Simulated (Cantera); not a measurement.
Predominance diagram of Fe at 1477 °C against the partial pressures of O2 and S2 (log10, bar). Source: NASA polynomial tables (part measured, part estimated), evaluated in Cantera. Candidates: Fe(δ), FeO(l), FeS(l), Fe2O3(s), Fe3O4(s). Only these pure phases compete in this equilibrium. FeO, FeS: taken at fixed stoichiometry.

```
log p(S2) \ log p(O2)
        columns: -17, -16.1, -15.2, -14.3, -13.4, -12.5, -11.6, -10.7, -9.8, -8.9, -8.1, -7.2, -6.3, -5.4, -4.5, -3.6, -2.7, -1.8, -0.9, 0
      0  A A A A A A A A A A A A A B B B B B B B
   -1.1  A A A A A A A A A A A A C B B B B B B B
   -2.2  A A A A A A A A A A C C C C B B B B B B
   -3.3  A A A A A A A A A C C C C C D B B B B B
   -4.4  E E E E E E E E E C C C C C D B B B B B
   -5.5  E E E E E E E E E C C C C C D D B B B B
   -6.6  E E E E E E E E E C C C C C D D D B B B
   -7.7  E E E E E E E E E C C C C C D D D B B B
   -8.8  E E E E E E E E E C C C C C D D D D B B
   -9.9  E E E E E E E E E C C C C C D D D D B B
    -11  E E E E E E E E E C C C C C D D D D D B
```

A: FeS(l); B: out of reach (another gas would pass 10 bar, or a non-metal would condense); C: FeO(l); D: Fe3O4(s); E: Fe(δ).
